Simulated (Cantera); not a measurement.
A Cantera script and what it prints.

```python
import numpy as np
import cantera as ct

gas_names = [...]  # 136 gases of nasa_gas.yaml made of C, H, N, O
cond_names = """
    C(gr) C6H6(L) C7H8(L) C8H18(L),n-octa H2O(s) H2O(L)
""".split()


# ... load() reads the species with a 1 bar reference pressure and builds the phases ...
atoms = {
    'C2H4': {'C': 2, 'H': 4},
    'O2': {'O': 2},
    'N2': {'N': 2},
}
top_T = {'C(gr)': 4500}  # K; cautious upper limits of use, not melting points


# ... equilibrate(T, P, feed) seeds the gas with the atoms and calls Mixture.equilibrate('TP', solver="vcs", rtol=1e-11, max_steps=5000) ...
results = []
feed = {'C2H4': 1, 'O2': 0.063, 'N2': 0.25}  # mol
T = 2900  # K
P = 46000  # Pa
mix = equilibrate(T, P, feed)
results.append((T, P, feed, dict(zip(mix.species_names, mix.species_moles))))
x = sorted(zip(gas.X, gas.species_names), reverse=True)
print(f"T = {T:g} K  P = {P:g} Pa  gas = {mix.phase_moles(0):.4g} mol")
print("   x: " + "  ".join(f"{s} {v:.3e}" for v, s in x if v > 1e-06))
print("   condensed (mol): " + ("  ".join(f"{mix.phase(i).name} {mix.phase_moles(i):.4g}"
      for i in range(1, mix.n_phases) if mix.phase_moles(i) > 1e-12) or "none"))
```

It prints:

```
T = 2900 K  P = 46000 Pa  gas = 2.555 mol
   x: H2 6.604e-01  H 1.377e-01  N2 7.552e-02  CO 4.932e-02  HCN 3.736e-02  C2H2,acetylene 3.042e-02  HNC 6.495e-03  C2H 9.396e-04  CN 7.287e-04  C4H2 5.840e-04  C3 2.248e-04  C2H2,vinylidene 7.552e-05  CH3 5.924e-05  C2N2 4.632e-05  C 4.116e-05  CH2 2.820e-05  C2 2.239e-05  CH4 1.746e-05  CH 1.208e-05  C6H2 1.187e-05  C3H3,propargyl 6.627e-06  C2H3,vinyl 4.667e-06  C5 3.008e-06  N 2.896e-06  C2H4 1.987e-06  CNC 1.262e-06
   condensed (mol): C(gr) 1.591
```

Cantera equilibrium calculation (NASA polynomials, part measured and part estimated; ideal gas, pure solids and liquids).
